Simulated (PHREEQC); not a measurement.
Predominance of Ag at 25 °C: total Ag 3e-05 mol/kgw, in an inert sodium salt; pH is set by adding NaOH or an inert acid, and the ionic strength runs from 0.010 to 0.15 mol/kgw over the map. No CO2 enters from the air. The second axis is pe, inside the stability field of water, with full redox equilibrium. Solids allowed: Ag2O, AgMetal. Others were left out.  Each point names the form that holds most of the Ag.

Equilibrium calculation in PHREEQC: ion-association model, wateq4f.dat.

Question: At pe = 8, how does the predominant form change with pH (grid from 1 to 12, step 1)?

Answer: AgMetal (solid) at pH 1 to 11; Ag2O (solid) at pH 12.

Phases and species missing from the database can't appear, and slow reactions may keep a real system off this map.
